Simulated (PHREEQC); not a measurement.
NaOH is added in steps, without added water, to 1 kg of water holding 0.12 mol/kgw Cu(NO3)2, 0.016 mol/kgw H2SO4 and 0.00015 mol/kgw H3BO3, at 25 °C. O2 is buffered at 0.21 atm. CO2 from the air is kept out. Only these solids could form: Tenorite, Brochantite, Antlerite, Cu2(OH)3NO3, Mirabilite, Chalcanthite.

Base run: PHREEQC, ion-association model, wateq4f.dat. Each further column changes one thing. The table gives HSO4- (mol/kgw).

```json
[
 {"NaOH added (mol)": "0", "base": "0.00376", "0.032 mol/kgw RbCl added": "0.00380", "H2SO4 from 0.016 to 0.0176 mol/kgw": "0.00442", "0.21 mol/kgw HF added": "0.00460", "no solid may form": "0.00376"},
 {"NaOH added (mol)": "0.015", "base": "0.00221", "0.032 mol/kgw RbCl added": "0.00224", "H2SO4 from 0.016 to 0.0176 mol/kgw": "0.00280", "0.21 mol/kgw HF added": "…", "no solid may form": "0.00221"},
 {"NaOH added (mol)": "0.03", "base": "0.000290", "0.032 mol/kgw RbCl added": "0.000294", "H2SO4 from 0.016 to 0.0176 mol/kgw": "0.000801", "0.21 mol/kgw HF added": "0.00260", "no solid may form": "0.000290"},
 {"NaOH added (mol)": "0.045", "base": "2.01e-5", "0.032 mol/kgw RbCl added": "1.99e-5", "H2SO4 from 0.016 to 0.0176 mol/kgw": "2.49e-5", "0.21 mol/kgw HF added": "0.00181", "no solid may form": "9.76e-7"},
 {"NaOH added (mol)": "0.06", "base": "1.28e-5", "0.032 mol/kgw RbCl added": "1.27e-5", "H2SO4 from 0.016 to 0.0176 mol/kgw": "…", "0.21 mol/kgw HF added": "0.00126", "no solid may form": "6.12e-7"},
 {"NaOH added (mol)": "0.075", "base": "6.41e-6", "0.032 mol/kgw RbCl added": "6.64e-6", "H2SO4 from 0.016 to 0.0176 mol/kgw": "1.03e-5", "0.21 mol/kgw HF added": "0.000899", "no solid may form": "4.44e-7"},
 {"NaOH added (mol)": "0.09", "base": "1.31e-6", "0.032 mol/kgw RbCl added": "5.23e-6", "H2SO4 from 0.016 to 0.0176 mol/kgw": "4.33e-6", "0.21 mol/kgw HF added": "0.000656", "no solid may form": "…"},
 {"NaOH added (mol)": "0.105", "base": "4.57e-7", "0.032 mol/kgw RbCl added": "3.95e-6", "H2SO4 from 0.016 to 0.0176 mol/kgw": "4.57e-7", "0.21 mol/kgw HF added": "0.000489", "no solid may form": "…"},
 {"NaOH added (mol)": "0.12", "base": "4.82e-7", "0.032 mol/kgw RbCl added": "2.83e-6", "H2SO4 from 0.016 to 0.0176 mol/kgw": "4.82e-7", "0.21 mol/kgw HF added": "…", "no solid may form": "1.69e-7"}
]
```

Q: Fill in the missing entries.

A: 
- 0.015, 0.21 mol/kgw HF added: 0.00357
- 0.06, H2SO4 from 0.016 to 0.0176 mol/kgw: 1.72e-5
- 0.09, no solid may form: 3.33e-7
- 0.105, no solid may form: 2.46e-7
- 0.12, 0.21 mol/kgw HF added: 0.000367

 wateq4f.dat counts part of the HF as a dimer, H2F2, which phreeqc.dat doesn't know; its constant is uncertain. Real BF4- forms and hydrolyses slowly; the run takes it at equilibrium. In at least one series the solution becomes supersaturated in solids that the run did not let form, among them Tenorite, Brochantite, Antlerite, Cu2(OH)3NO3. Solids allowed in the column '0.032 mol/kgw RbCl added': Tenorite, Brochantite, Antlerite, Atacamite, Cu2(OH)3NO3, Halite, Mirabilite, Chalcanthite. Solids allowed in the column '0.21 mol/kgw HF added': Tenorite, Brochantite, Antlerite, Cu2(OH)3NO3, Mirabilite, Chalcanthite, CuF2:2H2O.
